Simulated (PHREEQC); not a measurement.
PHREEQC input (ion-association model, phreeqc.dat):

```
SOLUTION 1
  temp 20
  units mmol/kgw
  pH 7 charge
  N(-3) 3
  Si 0.14
  C(4) 0.0083
END
```

Output:

```
Initial solution 1.

-----------------------------Solution composition------------------------------

	Elements           Molality       Moles

	C(4)              8.300e-06   8.300e-06
	N(-3)             3.000e-03   3.000e-03
	Si                1.400e-04   1.400e-04

----------------------------Description of solution----------------------------

                                       pH  =  10.384      Charge balance
                                       pe  =   4.000
    Specific Conductance (µS/cm,  20°C)  = 48
                        Density (g/cm³)  =   0.99820
                               Volume (L)  =   1.00188
                        Activity of water  =   1.000
                 Ionic strength (mol/kgw)  =   2.916e-04
                       Mass of water (kg)  =   1.000e+00
                 Total alkalinity (eq/kg)  =   3.000e-03
                       Total CO2 (mol/kg)  =   8.300e-06
                       Temperature (°C)  =  20.00
                  Electrical balance (eq)  =  -7.915e-18
 Percent error, 100*(Cat-|An|)/(Cat+|An|)  =  -0.00
                               Iterations  =   9
                                  Total H  = 1.110223e+02
                                  Total O  = 5.550697e+01

----------------------------Distribution of species----------------------------

                                               Log       Log       Log    mole V
   Species          Molality    Activity  Molality  Activity     Gamma  cm³/mol

   OH-             1.690e-04   1.658e-04    -3.772    -3.780    -0.008     -4.34
   H+              4.208e-11   4.129e-11   -10.376   -10.384    -0.008      0.00
   H2O             5.551e+01   9.999e-01     1.744    -0.000     0.000     18.05
C(4)          8.300e-06
   CO3-2           4.311e-06   3.990e-06    -5.365    -5.399    -0.034     -5.79
   HCO3-           3.989e-06   3.913e-06    -5.399    -5.408    -0.008     24.26
   CO2             3.892e-10   3.892e-10    -9.410    -9.410     0.000     34.19
   (CO2)2          2.346e-21   2.347e-21   -20.630   -20.630     0.000     68.37
H(0)          2.539e-32
   H2              1.270e-32   1.270e-32   -31.896   -31.896     0.000     28.61
N(-3)         3.000e-03
   NH3             2.713e-03   2.713e-03    -2.567    -2.567     0.000     24.19
   NH4+            2.872e-04   2.816e-04    -3.542    -3.550    -0.009     17.78
O(0)          1.181e-30
   O2              5.906e-31   5.907e-31   -30.229   -30.229     0.000     29.98
Si            1.400e-04
   H3SiO4-         1.053e-04   1.032e-04    -3.978    -3.986    -0.008     27.82
   H4SiO4          3.460e-05   3.460e-05    -4.461    -4.461     0.000     52.53
   H2SiO4-2        1.314e-07   1.216e-07    -6.882    -6.915    -0.034     (0)

------------------------------Saturation indices-------------------------------

  Phase               SI** log IAP   log K(293 K,   1 atm)

  Chalcedony       -0.85     -4.46   -3.61  SiO2
  CO2(g)           -8.00     -9.41   -1.41  CO2
  H2(g)           -28.81    -31.90   -3.09  H2
  H2O(g)           -1.63     -0.00    1.63  H2O
  NH3(g)           -4.47     -2.57    1.90  NH3
  O2(g)           -27.37    -30.23   -2.85  O2
  Quartz           -0.41     -4.46   -4.06  SiO2
  SiO2(a)          -1.71     -4.46   -2.75  SiO2

**For a gas, SI = log10(fugacity). Fugacity = pressure * phi / 1 atm.
  For ideal gases, phi = 1.
```

Precipitation was switched off in this run. Complexes and solids missing from the database can't appear. Rows of some solids may be left out of the saturation table. The pe isn't typed and stays at its default of 4, so the indices of metals, sulfur and redox gases mean little. The printed conductance leaves out ions that have no diffusion coefficient in the database.
